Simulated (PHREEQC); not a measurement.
PHREEQC input (ion-association model, phreeqc.dat):

```
SOLUTION 1
  temp 80
  units mol/kgw
  pH 7 charge
  Cl 0.023
  S(6) 0.28021
  Mn(2) 0.00021
  Na 0.56
END
```

Output (species under 1e-08 mol/kgw left out):

```
Initial solution 1.

-----------------------------Solution composition------------------------------

	Elements           Molality       Moles

	Cl                2.300e-02   2.300e-02
	Mn(2)             2.100e-04   2.100e-04
	Na                5.600e-01   5.600e-01
	S(6)              2.802e-01   2.802e-01

----------------------------Description of solution----------------------------

                                       pH  =   2.848      Charge balance
                                       pe  =   4.000
    Specific Conductance (µS/cm,  80°C)  = 77738
                        Density (g/cm³)  =   1.00474
                               Volume (L)  =   1.03573
                        Activity of water  =   0.987
                 Ionic strength (mol/kgw)  =   6.432e-01
                       Mass of water (kg)  =   1.000e+00
                 Total alkalinity (eq/kg)  =  -2.300e-02
                       Temperature (°C)  =  80.00
                  Electrical balance (eq)  =   1.832e-15
 Percent error, 100*(Cat-|An|)/(Cat+|An|)  =   0.00
                               Iterations  =  10
                                  Total H  = 1.110354e+02
                                  Total O  = 5.662706e+01

----------------------------Distribution of species----------------------------

                                               Log       Log       Log    mole V
   Species          Molality    Activity  Molality  Activity     Gamma  cm³/mol

   H+              1.929e-03   1.420e-03    -2.715    -2.848    -0.133      0.00
   H2O             5.551e+01   9.868e-01     1.744    -0.006     0.000     18.54
Cl            2.300e-02
   Cl-             2.300e-02   1.386e-02    -1.638    -1.858    -0.220     18.49
   MnCl+           1.236e-06   7.899e-07    -5.908    -6.102    -0.194      1.28
Mn(2)         2.100e-04
   MnSO4           1.391e-04   1.613e-04    -3.857    -3.792     0.064      8.93
   Mn+2            6.968e-05   1.399e-05    -4.157    -4.854    -0.697    -16.98
   MnCl+           1.236e-06   7.899e-07    -5.908    -6.102    -0.194      1.28
Na            5.600e-01
   Na+             4.710e-01   3.224e-01    -0.327    -0.492    -0.165      0.87
   NaSO4-          8.897e-02   5.799e-02    -1.051    -1.237    -0.186     17.81
S(6)          2.802e-01
   SO4-2           1.700e-01   2.674e-02    -0.769    -1.573    -0.803     19.93
   NaSO4-          8.897e-02   5.799e-02    -1.051    -1.237    -0.186     17.81
   HSO4-           2.107e-02   1.512e-02    -1.676    -1.820    -0.144     42.39
   MnSO4           1.391e-04   1.613e-04    -3.857    -3.792     0.064      8.93

------------------------------Saturation indices-------------------------------

  Phase               SI** log IAP   log K(353 K,   1 atm)

  H2(g)           -13.92    -17.05   -3.13  H2
  H2O(g)           -0.34     -0.01    0.33  H2O
  Halite           -3.96     -2.35    1.61  NaCl
  Hausmannite     -33.34     16.20   49.54  Mn3O4
  Manganite       -17.66      7.68   25.34  MnOOH
  O2(g)           -40.21    -43.31   -3.11  O2
  Pyrochroite     -14.37      0.83   15.20  Mn(OH)2
  Pyrolusite      -19.43     14.52   33.95  MnO2:H2O

**For a gas, SI = log10(fugacity). Fugacity = pressure * phi / 1 atm.
  For ideal gases, phi = 1.
```

This is a speciation only: nothing precipitates in the calculation. Complexes and solids missing from the database can't appear. Away from 25 °C the constants follow the database's enthalpies or fits; those with neither stay at their 25 °C values. Rows of some solids may be left out of the saturation table. The pe isn't typed and stays at its default of 4, so the indices of metals, sulfur and redox gases mean little. Solids whose constants lack an enthalpy keep their 25 °C log K in the table.
